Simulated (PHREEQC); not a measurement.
A solution holds 7.4 mmol/kgw CdCl2, at 25 °C. Closed to the air; pH follows from the charge balance.

The numbers come from PHREEQC with the ion-association model, wateq4f.dat.

Task: Give the saturation index SI = log(IAP/K) of CdOHCl (CdOHCl), Cd(OH)2 (Cd(OH)2), before anything precipitates. Which could form?

Result: CdOHCl -2.13; Cd(OH)2 -4.31. All of them are undersaturated. (pH 5.96.)
